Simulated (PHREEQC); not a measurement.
PHREEQC input (ion-association model, phreeqc.dat):

```
SOLUTION 1
  temp 25
  units mmol/kgw
  pH 7 charge
  N(5) 20
  Cu(2) 10
  B 0.05
  F 0.2
  S(6) 13
  Na 26
END
```

Output:

```
Initial solution 1.

-----------------------------Solution composition------------------------------

	Elements           Molality       Moles

	B                 5.000e-05   5.000e-05
	Cu(2)             1.000e-02   1.000e-02
	F                 2.000e-04   2.000e-04
	N(5)              2.000e-02   2.000e-02
	Na                2.600e-02   2.600e-02
	S(6)              1.300e-02   1.300e-02

----------------------------Description of solution----------------------------

                                       pH  =   3.973      Charge balance
                                       pe  =   4.000
    Specific Conductance (µS/cm,  25°C)  = 4125
                        Density (g/cm³)  =   1.00019
                               Volume (L)  =   1.00354
                        Activity of water  =   0.999
                 Ionic strength (mol/kgw)  =   5.654e-02
                       Mass of water (kg)  =   1.000e+00
                 Total alkalinity (eq/kg)  =  -2.000e-04
                       Temperature (°C)  =  25.00
                  Electrical balance (eq)  =   5.530e-12
 Percent error, 100*(Cat-|An|)/(Cat+|An|)  =   0.00
                               Iterations  =  10
                                  Total H  = 1.110128e+02
                                  Total O  = 5.561837e+01

----------------------------Distribution of species----------------------------

                                               Log       Log       Log    mole V
   Species          Molality    Activity  Molality  Activity     Gamma  cm³/mol

   H+              1.254e-04   1.064e-04    -3.902    -3.973    -0.071      0.00
   OH-             1.183e-10   9.502e-11    -9.927   -10.022    -0.095     -3.85
   H2O             5.551e+01   9.989e-01     1.744    -0.000     0.000     18.07
B             5.000e-05
   H3BO3           4.999e-05   5.065e-05    -4.301    -4.295     0.006     39.23
   BF2(OH)2-       5.098e-09   4.150e-09    -8.293    -8.382    -0.089     (0)
   BF(OH)3-        3.326e-09   2.708e-09    -8.478    -8.567    -0.089     (0)
   H2BO3-          3.364e-10   2.739e-10    -9.473    -9.562    -0.089     (0)
   BF3OH-          7.996e-11   6.510e-11   -10.097   -10.186    -0.089     (0)
   BF4-            4.660e-12   3.793e-12   -11.332   -11.421    -0.089     (0)
Cu(2)         1.000e-02
   Cu+2            7.132e-03   3.333e-03    -2.147    -2.477    -0.330    -26.09
   CuSO4           2.858e-03   2.895e-03    -2.544    -2.538     0.006     13.09
   CuF+            1.001e-05   8.146e-06    -5.000    -5.089    -0.089     (0)
   CuOH+           3.871e-07   3.129e-07    -6.412    -6.505    -0.092     (0)
   Cu2(OH)2+2      9.755e-08   4.285e-08    -7.011    -7.368    -0.357     (0)
   Cu(OH)2         6.058e-09   6.137e-09    -8.218    -8.212     0.006     (0)
   Cu(OH)3-        4.264e-18   3.472e-18   -17.370   -17.459    -0.089     (0)
   Cu(OH)4-2       1.480e-26   6.503e-27   -25.830   -26.187    -0.357     (0)
F             2.000e-04
   F-              1.672e-04   1.343e-04    -3.777    -3.872    -0.095     -1.12
   HF              2.115e-05   2.143e-05    -4.675    -4.669     0.006     12.50
   CuF+            1.001e-05   8.146e-06    -5.000    -5.089    -0.089     (0)
   NaF             1.588e-06   1.609e-06    -5.799    -5.793     0.006      7.26
   HF2-            1.356e-08   1.104e-08    -7.868    -7.957    -0.089     22.26
   BF2(OH)2-       5.098e-09   4.150e-09    -8.293    -8.382    -0.089     (0)
   BF(OH)3-        3.326e-09   2.708e-09    -8.478    -8.567    -0.089     (0)
   BF3OH-          7.996e-11   6.510e-11   -10.097   -10.186    -0.089     (0)
   BF4-            4.660e-12   3.793e-12   -11.332   -11.421    -0.089     (0)
H(0)          1.582e-19
   H2              7.912e-20   8.016e-20   -19.102   -19.096     0.006     28.61
N(5)          2.000e-02
   NO3-            2.000e-02   1.595e-02    -1.699    -1.797    -0.098     29.69
Na            2.600e-02
   Na+             2.546e-02   2.082e-02    -1.594    -1.682    -0.087     -1.19
   NaSO4-          5.402e-04   4.439e-04    -3.267    -3.353    -0.085     15.58
   NaF             1.588e-06   1.609e-06    -5.799    -5.793     0.006      7.26
   NaOH            1.953e-22   1.978e-22   -21.709   -21.704     0.006     (0)
O(0)          0.000e+00
   O2              0.000e+00   0.000e+00   -54.194   -54.189     0.006     30.40
S(6)          1.300e-02
   SO4-2           9.548e-03   4.254e-03    -2.020    -2.371    -0.351     15.29
   CuSO4           2.858e-03   2.895e-03    -2.544    -2.538     0.006     13.09
   NaSO4-          5.402e-04   4.439e-04    -3.267    -3.353    -0.085     15.58
   HSO4-           5.406e-05   4.401e-05    -4.267    -4.356    -0.089     40.47

------------------------------Saturation indices-------------------------------

  Phase               SI** log IAP   log K(298 K,   1 atm)

  H2(g)           -15.99    -19.10   -3.10  H2
  H2O(g)           -1.50     -0.00    1.50  H2O
  O2(g)           -51.30    -54.19   -2.89  O2

**For a gas, SI = log10(fugacity). Fugacity = pressure * phi / 1 atm.
  For ideal gases, phi = 1.
```

No solid was allowed to form. Real BF4- forms and hydrolyses slowly; the run takes it at equilibrium. Rows of some solids may be left out of the saturation table. The pe isn't typed and stays at its default of 4, so the indices of metals, sulfur and redox gases mean little.
